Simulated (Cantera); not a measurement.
## Reactions in the system B-F-O

Cantera with NASA thermochemical tables; ideal gases at 1 bar, condensed phases pure. Values are per mole of reaction as written; species without (g) are pure solids or liquids, kept so even where they would boil at 1 bar.

3 F2(g) + 6 B + 2 O3(g) → 2 B3O3F3(g)

```
T (K)  ΔH° (kJ)  ΔS° (J/K)  ΔG° (kJ)  log10 K
-----  --------  ---------  --------  -------
523     -5015.8     -441.2   -4785.0   477.89
623     -5016.3     -442.1   -4740.8   397.48
723     -5016.5     -442.5   -4696.6   339.31
823     -5016.5     -442.5   -4652.3   295.27
923     -5016.2     -442.2   -4608.1   260.78
1023    -5015.9     -441.9   -4563.9   233.03
1123    -5015.6     -441.6   -4519.7   210.22
```

2 B3O3F3(g) + O3(g) → 3 B2O3(g) + 3 F2(g)

```
T (K)  ΔH° (kJ)  ΔS° (J/K)  ΔG° (kJ)  log10 K
-----  --------  ---------  --------  -------
523      2082.0      540.3    1799.4  -179.71
623      2080.6      537.8    1745.5  -146.35
723      2078.3      534.5    1691.9  -122.23
823      2075.5      530.9    1638.6  -104.00
923      2072.5      527.4    1585.7   -89.74
1023     2069.2      524.0    1533.1   -78.28
1123     2065.9      521.0    1480.9   -68.88
```
